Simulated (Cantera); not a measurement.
# Reactions in the system Cr-N-O

Standard-state values (1 bar) from the NASA 1993 polynomials, evaluated with Cantera. Values are per mole of reaction as written; species without (g) are pure solids or liquids, kept so even where they would boil at 1 bar.

4 CrO3(g) + N2(g) = 4 O3(g) + 2 Cr2N

```csv
T (K),ΔH° (kJ),ΔS° (J/K),ΔG° (kJ),log10 K
300,1487.7,-170.3,1538.8,-267.92
1500,1551.4,-93.7,1691.9,-58.92
1550,1555.8,-90.8,1696.5,-57.17
1600,1560.4,-87.9,1701.0,-55.53
1650,1565.3,-84.9,1705.3,-53.98
1700,1570.4,-81.8,1709.5,-52.53
1750,1575.9,-78.6,1713.5,-51.14
```

Cr2N + 8 O(g) = NO2(g) + 2 CrO3(g)

```csv
T (K),ΔH° (kJ),ΔS° (J/K),ΔG° (kJ),log10 K
300,-2419.6,-581.4,-2245.2,390.91
1500,-2486.0,-678.4,-1468.3,51.13
1550,-2488.6,-680.2,-1434.4,48.34
1600,-2491.3,-681.9,-1400.3,45.72
1650,-2494.1,-683.6,-1366.2,43.25
1700,-2496.8,-685.2,-1332.0,40.93
1750,-2499.7,-686.9,-1297.7,38.73
```

8 CrO3(g) + 6 CrN = 3 N2O(g) + 7 Cr2O3

```csv
T (K),ΔH° (kJ),ΔS° (J/K),ΔG° (kJ),log10 K
300,-4653.7,-1132.9,-4313.8,751.08
1500,-4519.4,-945.7,-3100.8,107.98
1550,-4513.4,-941.8,-3053.7,102.91
1600,-4507.4,-938.0,-3006.7,98.16
1650,-4501.4,-934.3,-2959.9,93.70
1700,-4495.2,-930.6,-2913.2,89.51
1750,-4489.0,-927.0,-2866.8,85.57
```

10 CrN + 2 Cr2O3 = 7 Cr2N + 3 NO2(g)

| T (K) | ΔH° (kJ) | ΔS° (J/K) | ΔG° (kJ) | log10 K |
|---|---|---|---|---|
| 300 | 2666.6 | 642.1 | 2474.0 | -430.75 |
| 1500 | 2653.7 | 583.8 | 1778.1 | -61.92 |
| 1550 | 2657.4 | 586.2 | 1748.8 | -58.93 |
| 1600 | 2661.3 | 588.7 | 1719.5 | -56.13 |
| 1650 | 2665.5 | 591.2 | 1690.0 | -53.50 |
| 1700 | 2670.0 | 593.9 | 1660.3 | -51.02 |
| 1750 | 2674.8 | 596.7 | 1630.6 | -48.67 |
